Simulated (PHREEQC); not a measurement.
PHREEQC input (ion-association model, phreeqc.dat):

```
SOLUTION 1
  temp 40
  units mmol/kgw
  pH 7 charge
  F 36.5
  K 3.5
  P 23
END
```

Output (species under 1e-08 mol/kgw left out):

```
Initial solution 1.

-----------------------------Solution composition------------------------------

	Elements           Molality       Moles

	F                 3.650e-02   3.650e-02
	K                 3.500e-03   3.500e-03
	P                 2.300e-02   2.300e-02

----------------------------Description of solution----------------------------

                                       pH  =   2.081      Charge balance
                                       pe  =   4.000
    Specific Conductance (µS/cm,  40°C)  = 4923
                        Density (g/cm³)  =   0.99389
                               Volume (L)  =   1.00928
                        Activity of water  =   0.999
                 Ionic strength (mol/kgw)  =   1.268e-02
                       Mass of water (kg)  =   1.000e+00
                 Total alkalinity (eq/kg)  =  -5.600e-02
                       Temperature (°C)  =  40.00
                  Electrical balance (eq)  =   2.676e-13
 Percent error, 100*(Cat-|An|)/(Cat+|An|)  =   0.00
                               Iterations  =  10
                                  Total H  = 1.111144e+02
                                  Total O  = 5.559822e+01

----------------------------Distribution of species----------------------------

                                               Log       Log       Log    mole V
   Species          Molality    Activity  Molality  Activity     Gamma  cm³/mol

   H+              9.182e-03   8.294e-03    -2.037    -2.081    -0.044      0.00
   H2O             5.551e+01   9.988e-01     1.744    -0.001     0.000     18.16
F             3.650e-02
   HF              3.354e-02   3.364e-02    -1.474    -1.473     0.001     13.06
   F-              2.310e-03   2.048e-03    -2.636    -2.689    -0.052     -1.25
   HF2-            3.252e-04   2.892e-04    -3.488    -3.539    -0.051     22.60
K             3.500e-03
   K+              3.500e-03   3.105e-03    -2.456    -2.508    -0.052      9.48
P             2.300e-02
   H3PO4           1.295e-02   1.299e-02    -1.888    -1.886     0.001     48.08
   H2PO4-          1.005e-02   8.973e-03    -1.998    -2.047    -0.049     32.93
   HPO4-2          1.151e-07   7.276e-08    -6.939    -7.138    -0.199      6.40

------------------------------Saturation indices-------------------------------

  Phase               SI** log IAP   log K(313 K,   1 atm)

  H2(g)           -12.25    -15.37   -3.13  H2
  H2O(g)           -1.14     -0.00    1.14  H2O
  O2(g)           -54.04    -57.02   -2.98  O2

**For a gas, SI = log10(fugacity). Fugacity = pressure * phi / 1 atm.
  For ideal gases, phi = 1.
```

Precipitation was switched off in this run. Away from 25 °C the constants follow the database's enthalpies or fits; those with neither stay at their 25 °C values. Rows of some solids may be left out of the saturation table. The pe isn't typed and stays at its default of 4, so the indices of metals, sulfur and redox gases mean little. Solids whose constants lack an enthalpy keep their 25 °C log K in the table.
